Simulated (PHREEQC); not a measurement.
# Brine

Consider water at 80 °C with 0.122 mol Na2SO4 and 0.00124 mol K2SO4 per kg of water. Closed to the air; pH follows from the charge balance.

All values are PHREEQC results (Pitzer model, pitzer.dat), not measurements.

**Question.** Give the saturation index SI = log(IAP/K) of Mirabilite (Na2SO4:10H2O), Thenardite (Na2SO4), Arcanite (K2SO4), before anything precipitates. Which could form?

**Answer.** Mirabilite -3.57; Thenardite -2.75; Arcanite -5.86. All of them are undersaturated.

Constants without temperature data keep their 25 °C values here.

A positive SI says that a solid can form, not how fast.
